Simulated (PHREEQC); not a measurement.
Part of a PHREEQC output (ion-association model, wateq4f.dat) (species under 1e-09 mol/kgw left out):

```
Initial solution 1.

-----------------------------Solution composition------------------------------

	Elements           Molality       Moles

	B                 1.100e-02   1.100e-02
	F                 7.460e-02   7.460e-02
	K                 1.700e-03   1.700e-03
	N(-3)             2.200e-03   2.200e-03
	Si                1.100e-03   1.100e-03

----------------------------Description of solution----------------------------

                                       pH  =   2.036      Charge balance
                                       pe  =   4.000
                        Activity of water  =   0.999
                 Ionic strength (mol/kgw)  =   1.531e-02
                       Mass of water (kg)  =   1.000e+00
                 Total alkalinity (eq/kg)  =  -7.070e-02
                       Temperature (°C)  =  57.00
                  Electrical balance (eq)  =  -4.692e-16
 Percent error, 100*(Cat-|An|)/(Cat+|An|)  =  -0.00
                               Iterations  =  10
                                  Total H  = 1.110562e+02
                                  Total O  = 5.550704e+01

----------------------------Distribution of species----------------------------

                                               Log       Log       Log    mole V
   Species          Molality    Activity  Molality  Activity     Gamma  cm³/mol

   H+              1.031e-02   9.212e-03    -1.987    -2.036    -0.049      0.00
   H2O             5.551e+01   9.991e-01     1.744    -0.000     0.000     18.30
B             1.100e-02
   BF4-            1.050e-02   9.123e-03    -1.979    -2.040    -0.061     (0)
   BF3OH-          3.214e-04   2.794e-04    -3.493    -3.554    -0.061     (0)
   H3BO3           1.238e-04   1.242e-04    -3.907    -3.906     0.002     (0)
   BF2(OH)2-       5.972e-05   5.192e-05    -4.224    -4.285    -0.061     (0)
   BF(OH)3-        6.953e-08   6.044e-08    -7.158    -7.219    -0.061     (0)
F             7.460e-02
   HF              2.290e-02   2.298e-02    -1.640    -1.639     0.002     (0)
   BF4-            1.050e-02   9.123e-03    -1.979    -2.040    -0.061     (0)
   SiF6-2          1.098e-03   6.581e-04    -2.959    -3.182    -0.222     (0)
   F-              1.034e-03   9.031e-04    -2.986    -3.044    -0.059     (0)
   H2F2            4.042e-04   4.057e-04    -3.393    -3.392     0.002     (0)
   BF3OH-          3.214e-04   2.794e-04    -3.493    -3.554    -0.061     (0)
   HF2-            1.042e-04   9.100e-05    -3.982    -4.041    -0.059     (0)
   BF2(OH)2-       5.972e-05   5.192e-05    -4.224    -4.285    -0.061     (0)
   BF(OH)3-        6.953e-08   6.044e-08    -7.158    -7.219    -0.061     (0)
K             1.700e-03
   K+              1.700e-03   1.486e-03    -2.770    -2.828    -0.058     (0)
N(-3)         2.200e-03
   NH4+            2.200e-03   1.928e-03    -2.658    -2.715    -0.057     (0)
Si            1.100e-03
   SiF6-2          1.098e-03   6.581e-04    -2.959    -3.182    -0.222     (0)
   H4SiO4          1.580e-06   1.586e-06    -5.801    -5.800     0.002     (0)

------------------------------Saturation indices-------------------------------

  Phase               SI** log IAP   log K(330 K,   1 atm)

  Chalcedony       -2.58     -5.80   -3.22  SiO2
  Cristobalite     -2.60     -5.80   -3.20  SiO2
  H2(g)           -12.07    -15.35   -3.27  H2
  H2O(g)           -0.76     -0.00    0.76  H2O
  NH3(g)          -10.23     -9.04    1.19  NH3
  O2(g)           -49.31    -52.36   -3.06  O2
  Quartz           -2.24     -5.80   -3.55  SiO2
  Silicagel        -3.10     -5.80   -2.70  SiO2
  SiO2(a)          -3.32     -5.80   -2.47  SiO2

**For a gas, SI = log10(fugacity). Fugacity = pressure * phi / 1 atm.
  For ideal gases, phi = 1.
```

**Question.** What share of the B does its main species hold, and what mean charge does dissolved B carry?

**Answer.** BF4- holds 95 % of the B; over all its species the charge per B is -0.99.

Precipitation was switched off in this run. Away from 25 °C the constants follow the database's enthalpies or fits; those with neither stay at their 25 °C values. SiF6-2 is the database's only silicon fluoride. Real BF4- forms and hydrolyses slowly; the run takes it at equilibrium. Rows of some solids may be left out of the saturation table. The pe isn't typed and stays at its default of 4, so the indices of metals, sulfur and redox gases mean little. Solids whose constants lack an enthalpy keep their 25 °C log K in the table.
